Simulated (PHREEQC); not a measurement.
HF is added in steps, without added water, to 1 kg of water holding 0.091 mol NaOH and 0.00056 mol H4SiO4, at 20 °C. Oxygen is held at 0.21 atm. The system is closed to CO2. Precipitation was switched off in this run.

Base run: PHREEQC, ion-association model, phreeqc.dat. Each further column changes one thing. The table gives pH.

```json
[
 {"HF added (mol)": "0", "base": "13.01", "H4SiO4 replaced by (NH4)2SiF6 at the same molality": "12.99", "diluted 10-fold with water": "12.08", "solids may form": "13.01"},
 {"HF added (mol)": "0.0125", "base": "12.94", "H4SiO4 replaced by (NH4)2SiF6 at the same molality": "12.92", "diluted 10-fold with water": "3.60", "solids may form": "12.94"},
 {"HF added (mol)": "0.03125", "base": "12.82", "H4SiO4 replaced by (NH4)2SiF6 at the same molality": "12.80", "diluted 10-fold with water": "2.80", "solids may form": "12.82"},
 {"HF added (mol)": "0.04375", "base": "12.72", "H4SiO4 replaced by (NH4)2SiF6 at the same molality": "12.69", "diluted 10-fold with water": "2.62", "solids may form": "12.72"},
 {"HF added (mol)": "0.0625", "base": "12.50", "H4SiO4 replaced by (NH4)2SiF6 at the same molality": "12.44", "diluted 10-fold with water": "2.45", "solids may form": "12.50"},
 {"HF added (mol)": "0.075", "base": "12.24", "H4SiO4 replaced by (NH4)2SiF6 at the same molality": "12.13", "diluted 10-fold with water": "2.37", "solids may form": "12.24"},
 {"HF added (mol)": "0.09375", "base": "5.36", "H4SiO4 replaced by (NH4)2SiF6 at the same molality": "4.64", "diluted 10-fold with water": "2.27", "solids may form": "5.36"},
 {"HF added (mol)": "0.1062", "base": "3.95", "H4SiO4 replaced by (NH4)2SiF6 at the same molality": "3.88", "diluted 10-fold with water": "2.22", "solids may form": "3.95"},
 {"HF added (mol)": "0.125", "base": "3.54", "H4SiO4 replaced by (NH4)2SiF6 at the same molality": "3.51", "diluted 10-fold with water": "2.15", "solids may form": "3.54"},
 {"HF added (mol)": "0.1375", "base": "3.38", "H4SiO4 replaced by (NH4)2SiF6 at the same molality": "3.36", "diluted 10-fold with water": "2.11", "solids may form": "3.38"},
 {"HF added (mol)": "0.1562", "base": "3.20", "H4SiO4 replaced by (NH4)2SiF6 at the same molality": "3.19", "diluted 10-fold with water": "2.06", "solids may form": "3.20"},
 {"HF added (mol)": "0.1688", "base": "3.11", "H4SiO4 replaced by (NH4)2SiF6 at the same molality": "3.10", "diluted 10-fold with water": "2.03", "solids may form": "3.11"},
 {"HF added (mol)": "0.1875", "base": "2.99", "H4SiO4 replaced by (NH4)2SiF6 at the same molality": "2.98", "diluted 10-fold with water": "1.99", "solids may form": "2.99"},
 {"HF added (mol)": "0.2", "base": "2.92", "H4SiO4 replaced by (NH4)2SiF6 at the same molality": "2.92", "diluted 10-fold with water": "1.96", "solids may form": "2.92"}
]
```

SiF6-2 is the database's only silicon fluoride. In at least one series the solution becomes supersaturated in solids that the run did not let form, among them Quartz. Solids allowed in the column 'solids may form': Quartz.
